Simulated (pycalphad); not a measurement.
CALPHAD calculation (pycalphad, COST 507 light-alloy database (1999)), 1 atm. These are 1990s assessments: newer ones move some temperatures and phases. Amounts are mole fractions of atoms. Kinetics are ignored, which matters at the lower temperatures.

Problem. Give the equilibrium state of Al-3.62N (at.%) at 227 °C.

Solution. 
```
T = 500.00 K, P = 101325 Pa, N = 1 mol of atoms
G = -26396 J/mol, H = -6425 J/mol, S = 39.94 J/(mol K)  (SER reference)
chemical potentials (J/mol): Al -15579, N -314412
phase             fraction      x(Al)       x(N)
FCC_A1              0.9276     1.0000      1e-14
ALN                 0.0724     0.5000     0.5000
```

Problem. Give the equilibrium state of Al-3.62N (at.%) at 702 °C.

Solution. 
```
T = 975.00 K, P = 101325 Pa, N = 1 mol of atoms
G = -50785 J/mol, H = 17523 J/mol, S = 70.06 J/(mol K)  (SER reference)
chemical potentials (J/mol): Al -40846, N -315395
phase             fraction      x(Al)       x(N)
LIQUID              0.9281     0.9997   0.000278
ALN                 0.0719     0.5000     0.5000
```

Database names, with the compositions (at.%) that they take in these runs: ALN: Al 50 N 50. FCC_A1 is fcc.
